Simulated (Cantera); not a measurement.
Standard-state values (1 bar) from the NASA 1993 polynomials, evaluated with Cantera. Values are per mole of reaction as written; species without (g) are pure solids or liquids, kept so even where they would boil at 1 bar. VO: taken at fixed stoichiometry.

Between 750 and 2550 K, where is each reaction favourable under standard conditions?
- 4 NO(g) + 2 VO → 2 N2O(g) + V2O4


- 4 NO(g) + 2 VO → 2 N2O(g) + V2O4: ΔG° is -493 kJ at 750 K and 89 kJ at 2550 K; it changes sign between 2150 and 2350 K. ΔH° is -697 kJ and ΔS° -308 J/K at 2550 K.
